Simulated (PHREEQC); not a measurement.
PHREEQC input (ion-association model, wateq4f.dat):

```
SOLUTION_MASTER_SPECIES
  Tma  Tma+  0  Tma  74.145  # tetramethylammonium, taken as a free cation
SOLUTION_SPECIES
  Tma+ = Tma+
    -log_k 0
    -gamma 4.0 0
SOLUTION 1
  temp 10
  units mol/kgw
  pH 7 charge
  Cs 0.048
  Si 5.8e-07
  Cl 0.057
  Tma 0.057
  C(4) 1 CO2(g) -3.4
END
```

Output (species under 1e-12 mol/kgw left out):

```
Initial solution 1.

-----------------------------Solution composition------------------------------

	Elements           Molality       Moles

	C(4)              4.034e-02   4.034e-02  Equilibrium with CO2(g)
	Cl                5.700e-02   5.700e-02
	Cs                4.800e-02   4.800e-02
	Si                5.800e-07   5.800e-07
	Tma               5.700e-02   5.700e-02

----------------------------Description of solution----------------------------

                                       pH  =   9.543      Charge balance
                                       pe  =   4.000
                        Activity of water  =   0.997
                 Ionic strength (mol/kgw)  =   1.127e-01
                       Mass of water (kg)  =   1.000e+00
                 Total alkalinity (eq/kg)  =   4.800e-02
                       Total CO2 (mol/kg)  =   4.034e-02
                       Temperature (°C)  =  10.00
                  Electrical balance (eq)  =   2.452e-11
 Percent error, 100*(Cat-|An|)/(Cat+|An|)  =   0.00
                               Iterations  =   8
                                  Total H  = 1.110451e+02
                                  Total O  = 5.562724e+01

----------------------------Distribution of species----------------------------

                                               Log       Log       Log    mole V
   Species          Molality    Activity  Molality  Activity     Gamma  cm³/mol

   OH-             1.345e-05   1.018e-05    -4.871    -4.992    -0.121     (0)
   H+              3.475e-10   2.863e-10    -9.459    -9.543    -0.084      0.00
   H2O             5.551e+01   9.966e-01     1.744    -0.001     0.000     18.02
C(4)          4.034e-02
   HCO3-           3.266e-02   2.564e-02    -1.486    -1.591    -0.105     (0)
   CO3-2           7.663e-03   2.913e-03    -2.116    -2.536    -0.420     (0)
   CO2             2.086e-05   2.141e-05    -4.681    -4.669     0.011     (0)
Cl            5.700e-02
   Cl-             5.700e-02   4.333e-02    -1.244    -1.363    -0.119     (0)
Cs            4.800e-02
   Cs+             4.800e-02   3.741e-02    -1.319    -1.427    -0.108     (0)
Si            5.800e-07
   H4SiO4          4.179e-07   4.288e-07    -6.379    -6.368     0.011     (0)
   H3SiO4-         1.621e-07   1.241e-07    -6.790    -6.906    -0.116     (0)
   H2SiO4-2        2.664e-11   1.012e-11   -10.575   -10.995    -0.420     (0)
Tma           5.700e-02
   Tma+            5.700e-02   4.362e-02    -1.244    -1.360    -0.116     (0)

------------------------------Saturation indices-------------------------------

  Phase               SI** log IAP   log K(283 K,   1 atm)

  Chalcedony       -2.63     -6.36   -3.73  SiO2
  CO2(g)           -3.40     -4.67   -1.27  CO2
  Cristobalite     -2.56     -6.36   -3.80  SiO2
  H2(g)           -27.09    -30.17   -3.08  H2
  H2O(g)           -1.92     -0.00    1.92  H2O
  O2(g)           -34.38    -37.14   -2.77  O2
  Quartz           -2.15     -6.36   -4.21  SiO2
  Silicagel        -3.17     -6.36   -3.19  SiO2
  SiO2(a)          -3.52     -6.36   -2.84  SiO2

**For a gas, SI = log10(fugacity). Fugacity = pressure * phi / 1 atm.
  For ideal gases, phi = 1.
```

This is a speciation only: nothing precipitates in the calculation. (CH3)4N+ isn't in the database: it is added as a free cation with an ion size of 4 Å. Constants without temperature data keep their 25 °C values here. Rows of some solids may be left out of the saturation table. The pe isn't typed and stays at its default of 4, so the indices of metals, sulfur and redox gases mean little. Solids whose constants lack an enthalpy keep their 25 °C log K in the table.
